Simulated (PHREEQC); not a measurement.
PHREEQC input (ion-association model, phreeqc.dat):

```
SOLUTION 1
  temp 25
  units mmol/kgw
  pH 7 charge
  Ca 2.7
END
```

Output:

```
Initial solution 1.

-----------------------------Solution composition------------------------------

	Elements           Molality       Moles

	Ca                2.700e-03   2.700e-03

----------------------------Description of solution----------------------------

                                       pH  =  11.674      Charge balance
                                       pe  =   4.000
    Specific Conductance (µS/cm,  25°C)  = 1241
                        Density (g/cm³)  =   0.99731
                               Volume (L)  =   1.00290
                        Activity of water  =   1.000
                 Ionic strength (mol/kgw)  =   7.794e-03
                       Mass of water (kg)  =   1.000e+00
                 Total alkalinity (eq/kg)  =   5.400e-03
                       Temperature (°C)  =  25.00
                  Electrical balance (eq)  =  -1.333e-12
 Percent error, 100*(Cat-|An|)/(Cat+|An|)  =  -0.00
                               Iterations  =   7
                                  Total H  = 1.110178e+02
                                  Total O  = 5.551162e+01

----------------------------Distribution of species----------------------------

                                               Log       Log       Log    mole V
   Species          Molality    Activity  Molality  Activity     Gamma  cm³/mol

   OH-             5.247e-03   4.776e-03    -2.280    -2.321    -0.041     -4.05
   H+              2.301e-12   2.119e-12   -11.638   -11.674    -0.036      0.00
   H2O             5.551e+01   9.999e-01     1.744    -0.000     0.000     18.07
Ca            2.700e-03
   Ca+2            2.547e-03   1.778e-03    -2.594    -2.750    -0.156    -17.96
   CaOH+           1.528e-04   1.393e-04    -3.816    -3.856    -0.040     (0)
H(0)          6.346e-35
   H2              3.173e-35   3.179e-35   -34.499   -34.498     0.001     28.61
O(0)          8.233e-24
   O2              4.117e-24   4.124e-24   -23.385   -23.385     0.001     30.40

------------------------------Saturation indices-------------------------------

  Phase               SI** log IAP   log K(298 K,   1 atm)

  H2(g)           -31.40    -34.50   -3.10  H2
  H2O(g)           -1.50     -0.00    1.50  H2O
  O2(g)           -20.49    -23.38   -2.89  O2

**For a gas, SI = log10(fugacity). Fugacity = pressure * phi / 1 atm.
  For ideal gases, phi = 1.
```

This is a speciation only: nothing precipitates in the calculation. Rows of some solids may be left out of the saturation table. The pe isn't typed and stays at its default of 4, so the indices of metals, sulfur and redox gases mean little.
